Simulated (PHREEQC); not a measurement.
Predominance of Fe at 25 °C: total Fe 0.0001 mol/kgw, in an inert sodium salt; pH is set by adding NaOH or an inert acid, and the ionic strength runs from 0.010 to 0.33 mol/kgw over the map. No CO2 enters from the air. The second axis is log10 of total P in mol/kgw; Fe is present as Fe(3), under 0.21 atm of O2. Solids allowed: Goethite, Strengite. Others were left out.  Each point names the form that holds most of the Fe.

All values are PHREEQC results (ion-association model, wateq4f.dat), not measurements.

```
log total P | pH from 1 to 9 in steps of 0.5
  -1.2 | 3  3  2  2  2  2  2  2  1  1  1  1  1  1  1  1  1
 -1.53 | 3  3  2  2  2  2  2  1  1  1  1  1  1  1  1  1  1
 -1.87 | 3  3  2  2  2  2  1  1  1  1  1  1  1  1  1  1  1
  -2.2 | 3  3  2  2  2  2  1  1  1  1  1  1  1  1  1  1  1
 -2.53 | 3  3  2  2  2  1  1  1  1  1  1  1  1  1  1  1  1
 -2.87 | 3  3  2  2  1  1  1  1  1  1  1  1  1  1  1  1  1
  -3.2 | 3  3  2  1  1  1  1  1  1  1  1  1  1  1  1  1  1
 -3.53 | 3  3  1  1  1  1  1  1  1  1  1  1  1  1  1  1  1
 -3.87 | 4  1  1  1  1  1  1  1  1  1  1  1  1  1  1  1  1
  -4.2 | 4  1  1  1  1  1  1  1  1  1  1  1  1  1  1  1  1
 -4.53 | 4  1  1  1  1  1  1  1  1  1  1  1  1  1  1  1  1
 -4.87 | 4  1  1  1  1  1  1  1  1  1  1  1  1  1  1  1  1
  -5.2 | 4  1  1  1  1  1  1  1  1  1  1  1  1  1  1  1  1
```

Key: 1 = Goethite (solid), 2 = Strengite (solid), 3 = FeH2PO4+2, 4 = Fe+3.

Phases and species missing from the database can't appear, and slow reactions may keep a real system off this map. H3PO4, which wateq4f.dat lacks, is added to it with the constant of phreeqc.dat.
